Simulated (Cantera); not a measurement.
Standard-state values (1 bar) from the NASA 1993 polynomials, evaluated with Cantera. Values are per mole of reaction as written; species without (g) are pure solids or liquids, kept so even where they would boil at 1 bar.

### Question
Between 300 and 2473 K, where is each reaction favourable under standard conditions?
- 3 F2(g) + CaS = Ca(g) + SF6(g)

### Answer
- 3 F2(g) + CaS = Ca(g) + SF6(g): ΔG° is -504 kJ at 300 K and -20 kJ at 2473 K; it stays negative (K > 1). ΔH° is -566 kJ and ΔS° -221 J/K at 2473 K.
